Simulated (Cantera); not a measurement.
Predominance diagram of Fe at 1225 K against the partial pressures of O2 and S2 (log10, bar). Source: NASA polynomial tables (part measured, part estimated), evaluated in Cantera. Candidates: Fe(γ), FeO(s), FeS(s), Fe2O3(s), Fe3O4(s). Only these pure phases compete in this equilibrium. FeO, FeS: taken at fixed stoichiometry.

```
log p(S2) \ log p(O2)
        columns: -24, -22.8, -21.5, -20.2, -19, -17.8, -16.5, -15.2, -14, -12.8, -11.5, -10.2, -9, -7.8, -6.5, -5.2, -4, -2.8, -1.5, -0.2, 1
      0  A A A A A A A A A A A B B B B B B B B B B
   -0.9  A A A A A A A A A A A C B B B B B B B B B
   -1.8  A A A A A A A A A A A C B B B B B B B B B
   -2.8  A A A A A A A A A A C C B B B B B B B B B
   -3.7  A A A A A A A A A D C C C B B B B B B B B
   -4.6  A A A A A A A A A D C C C B B B B B B B B
   -5.5  A A A A A A A A D D C C C B B B B B B B B
   -6.4  A A A A A A A D D D C C C C B B B B B B B
   -7.3  E E E E E E E D D D C C C C B B B B B B B
   -8.2  E E E E E E E D D D C C C C B B B B B B B
   -9.2  E E E E E E E D D D C C C C C B B B B B B
  -10.1  E E E E E E E D D D C C C C C B B B B B B
    -11  E E E E E E E D D D C C C C C F B B B B B
```

A: FeS(s); B: out of reach (another gas would pass 10 bar, or a non-metal would condense); C: Fe3O4(s); D: FeO(s); E: Fe(γ); F: Fe2O3(s).
